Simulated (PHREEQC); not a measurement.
Part of a PHREEQC output (Pitzer model, pitzer.dat) (species under 1e-09 mol/kgw left out):

```
Initial solution 1.

-----------------------------Solution composition------------------------------

	Elements           Molality       Moles

	C(4)              6.400e-04   6.400e-04
	Na                1.280e-03   1.280e-03

----------------------------Description of solution----------------------------

                                       pH  =  10.408      Charge balance
                                       pe  =   4.000
    Specific Conductance (µS/cm,  25°C)  = 175
                        Density (g/cm³)  =   0.99711
                               Volume (L)  =   1.00297
                        Activity of water  =   1.000
                 Ionic strength (mol/kgw)  =   1.649e-03
                       Mass of water (kg)  =   1.000e+00
                 Total alkalinity (eq/kg)  =   1.280e-03
                       Total CO2 (mol/kg)  =   6.400e-04
                       Temperature (°C)  =  25.00
                  Electrical balance (eq)  =  -4.532e-14
 Percent error, 100*(Cat-|An|)/(Cat+|An|)  =  -0.00
                               Iterations  =  12
                         Gamma iterations  =   3
                      Osmotic coefficient  =   0.97921
                         Density of water  =   0.99704
                                  Total H  = 1.110130e+02
                                  Total O  = 5.550841e+01

----------------------------Distribution of species----------------------------

                                                    MacInnes  MacInnes
                                MacInnes       Log       Log       Log    mole V
   Species          Molality    Activity  Molality  Activity     Gamma  cm³/mol

   OH-             2.711e-04   2.591e-04    -3.567    -3.587    -0.020     -4.10
   H2O             5.551e+01   1.000e+00     1.744    -0.000     0.000     18.07
C(4)          6.400e-04
   CO3-2           3.690e-04   3.079e-04    -3.433    -3.512    -0.079     -3.72
   HCO3-           2.710e-04   2.627e-04    -3.567    -3.580    -0.013     24.76
   CO2             2.253e-08   2.254e-08    -7.647    -7.647     0.000     34.43
Na            1.280e-03
   Na+             1.280e-03   1.226e-03    -2.893    -2.912    -0.019     -1.46

------------------------------Saturation indices-------------------------------

  Phase               SI** log IAP   log K(298 K,   1 atm)

  CO2(g)           -6.18     -7.65   -1.47  CO2
  H2O(g)           -1.50     -0.00    1.50  H2O
  Nahcolite        -6.09    -16.83  -10.74  NaHCO3
  Natron           -8.51     -9.34   -0.82  Na2CO3:10H2O
  Trona           -14.78    -26.17  -11.38  Na3H(CO3)2:2H2O

**For a gas, SI = log10(fugacity). Fugacity = pressure * phi / 1 atm.
  For ideal gases, phi = 1.
```

Problem. What share of the C does its main species hold, and what mean charge does dissolved C carry?

Solution. CO3-2 holds 58 % of the C; over all its species the charge per C is -1.58.

Precipitation was switched off in this run. Complexes and solids missing from the database can't appear. Rows of some solids may be left out of the saturation table. The pe isn't typed and stays at its default of 4, so the indices of metals, sulfur and redox gases mean little.
